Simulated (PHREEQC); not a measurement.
Part of a PHREEQC output (ion-association model, wateq4f.dat) (species under 1e-09 mol/kgw left out):

```
Initial solution 1.

-----------------------------Solution composition------------------------------

	Elements           Molality       Moles

	Al                1.900e-02   1.900e-02
	Cl                7.860e-02   7.860e-02
	Cu(2)             3.300e-03   3.300e-03

----------------------------Description of solution----------------------------

                                       pH  =   1.913      Charge balance
                                       pe  =   4.000
                        Activity of water  =   0.998
                 Ionic strength (mol/kgw)  =   1.385e-01
                       Mass of water (kg)  =   1.000e+00
                 Total alkalinity (eq/kg)  =  -1.500e-02
                       Temperature (°C)  =  20.00
                  Electrical balance (eq)  =   7.480e-15
 Percent error, 100*(Cat-|An|)/(Cat+|An|)  =   0.00
                               Iterations  =  12
                                  Total H  = 1.110274e+02
                                  Total O  = 5.550622e+01

----------------------------Distribution of species----------------------------

                                               Log       Log       Log    mole V
   Species          Molality    Activity  Molality  Activity     Gamma  cm³/mol

   H+              1.500e-02   1.220e-02    -1.824    -1.913    -0.090      0.00
   H2O             5.551e+01   9.980e-01     1.744    -0.001     0.000     18.05
Al            1.900e-02
   Al+3            1.900e-02   2.958e-03    -1.721    -2.529    -0.808     (0)
   AlOH+2          4.920e-06   1.730e-06    -5.308    -5.762    -0.454     (0)
Cl            7.860e-02
   Cl-             7.841e-02   5.814e-02    -1.106    -1.235    -0.130     (0)
   CuCl+           1.866e-04   1.394e-04    -3.729    -3.856    -0.127     (0)
   CuCl2           3.991e-06   4.120e-06    -5.399    -5.385     0.014     (0)
   CuCl3-          1.039e-09   7.768e-10    -8.983    -9.110    -0.127     (0)
Cu(2)         3.300e-03
   Cu+2            3.109e-03   1.143e-03    -2.507    -2.942    -0.435     (0)
   CuCl+           1.866e-04   1.394e-04    -3.729    -3.856    -0.127     (0)
   CuCl2           3.991e-06   4.120e-06    -5.399    -5.385     0.014     (0)
   CuOH+           1.250e-09   9.345e-10    -8.903    -9.029    -0.127     (0)
   CuCl3-          1.039e-09   7.768e-10    -8.983    -9.110    -0.127     (0)

------------------------------Saturation indices-------------------------------

  Phase               SI** log IAP   log K(293 K,   1 atm)

  Al(OH)3(a)       -7.92      3.21   11.13  Al(OH)3
  Atacamite        -8.96     -1.38    7.57  Cu2(OH)3Cl
  Boehmite         -5.73      3.21    8.94  AlOOH
  Cu(OH)2          -7.95      0.88    8.83  Cu(OH)2
  Diaspore         -3.98      3.21    7.19  AlOOH
  Gibbsite         -5.19      3.21    8.40  Al(OH)3
  H2(g)           -11.83    -14.96   -3.13  H2
  H2O(g)           -1.64     -0.00    1.64  H2O
  Melanothallite   -9.30     -5.41    3.88  CuCl2
  O2(g)           -61.26    -64.11   -2.85  O2
  Tenorite         -6.93      0.88    7.81  CuO

**For a gas, SI = log10(fugacity). Fugacity = pressure * phi / 1 atm.
  For ideal gases, phi = 1.
```

Problem. What share of the Cu does its main species hold, and what mean charge does dissolved Cu carry?

Solution. Cu+2 holds 94 % of the Cu; over all its species the charge per Cu is 1.94.

This is a speciation only: nothing precipitates in the calculation. Rows of some solids may be left out of the saturation table. The pe isn't typed and stays at its default of 4, so the indices of metals, sulfur and redox gases mean little.
